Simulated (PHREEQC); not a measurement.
Part of a PHREEQC output (ion-association model, wateq4f.dat) (species under 1e-09 mol/kgw left out):

```
Initial solution 1.

-----------------------------Solution composition------------------------------

	Elements           Molality       Moles

	Ca                3.300e-04   3.300e-04
	Cl                6.600e-04   6.600e-04
	Ni                3.800e-01   3.800e-01
	S(6)              7.400e-01   7.400e-01

----------------------------Description of solution----------------------------

                                       pH  =   0.715      Charge balance
                                       pe  =   4.000
                        Activity of water  =   0.980
                 Ionic strength (mol/kgw)  =   9.551e-01
                       Mass of water (kg)  =   1.000e+00
                 Total alkalinity (eq/kg)  =  -7.200e-01
                       Temperature (°C)  =  25.00
                  Electrical balance (eq)  =  -1.605e-09
 Percent error, 100*(Cat-|An|)/(Cat+|An|)  =  -0.00
                               Iterations  =  10
                                  Total H  = 1.117324e+02
                                  Total O  = 5.846622e+01

----------------------------Distribution of species----------------------------

                                               Log       Log       Log    mole V
   Species          Molality    Activity  Molality  Activity     Gamma  cm³/mol

   H+              2.591e-01   1.929e-01    -0.586    -0.715    -0.128      0.00
   H2O             5.551e+01   9.796e-01     1.744    -0.009     0.000     18.07
Ca            3.300e-04
   CaHSO4+         1.334e-04   1.046e-04    -3.875    -3.981    -0.106     (0)
   Ca+2            1.223e-04   3.018e-05    -3.913    -4.520    -0.608     (0)
   CaSO4           7.425e-05   9.251e-05    -4.129    -4.034     0.096     (0)
Cl            6.600e-04
   Cl-             5.764e-04   3.470e-04    -3.239    -3.460    -0.220     (0)
   NiCl+           8.346e-05   6.540e-05    -4.078    -4.184    -0.106     (0)
   NiCl2           6.613e-08   8.239e-08    -7.180    -7.084     0.096     (0)
Ni            3.800e-01
   Ni+2            1.991e-01   7.503e-02    -0.701    -1.125    -0.424     (0)
   NiSO4           1.804e-01   2.247e-01    -0.744    -0.648     0.096     (0)
   Ni(SO4)2-2      4.919e-04   1.854e-04    -3.308    -3.732    -0.424     (0)
   NiCl+           8.346e-05   6.540e-05    -4.078    -4.184    -0.106     (0)
   NiCl2           6.613e-08   8.239e-08    -7.180    -7.084     0.096     (0)
S(6)          7.400e-01
   HSO4-           4.607e-01   2.881e-01    -0.337    -0.540    -0.204     (0)
   NiSO4           1.804e-01   2.247e-01    -0.744    -0.648     0.096     (0)
   SO4-2           9.771e-02   1.536e-02    -1.010    -1.814    -0.804     (0)
   Ni(SO4)2-2      4.919e-04   1.854e-04    -3.308    -3.732    -0.424     (0)
   CaHSO4+         1.334e-04   1.046e-04    -3.875    -3.981    -0.106     (0)
   CaSO4           7.425e-05   9.251e-05    -4.129    -4.034     0.096     (0)

------------------------------Saturation indices-------------------------------

  Phase               SI** log IAP   log K(298 K,   1 atm)

  Bunsenite       -12.15      0.30   12.45  NiO
  Gypsum           -1.77     -6.35   -4.58  CaSO4:2H2O
  H2(g)            -9.43    -12.58   -3.15  H2
  H2O(g)           -1.52     -0.01    1.51  H2O
  Morenosite       -0.64     -3.00   -2.36  NiSO4:7H2O
  Ni(OH)2         -10.51      0.29   10.80  Ni(OH)2
  Ni4(OH)6SO4     -34.08     -2.08   32.00  Ni4(OH)6SO4
  O2(g)           -64.35    -67.24   -2.89  O2
  Portlandite     -25.91     -3.11   22.80  Ca(OH)2
  Retgersite       -0.95     -2.99   -2.04  NiSO4:6H2O

**For a gas, SI = log10(fugacity). Fugacity = pressure * phi / 1 atm.
  For ideal gases, phi = 1.
```

Question: What share of the Ca does its main species hold, and what mean charge does dissolved Ca carry?

Answer: CaHSO4+ holds 40 % of the Ca; over all its species the charge per Ca is 1.15.

This is a speciation only: nothing precipitates in the calculation. Caution: at this ionic strength the ion-association model is outside its range; a Pitzer model would be the better tool where its parameters exist. Rows of some solids may be left out of the saturation table. The pe isn't typed and stays at its default of 4, so the indices of metals, sulfur and redox gases mean little.
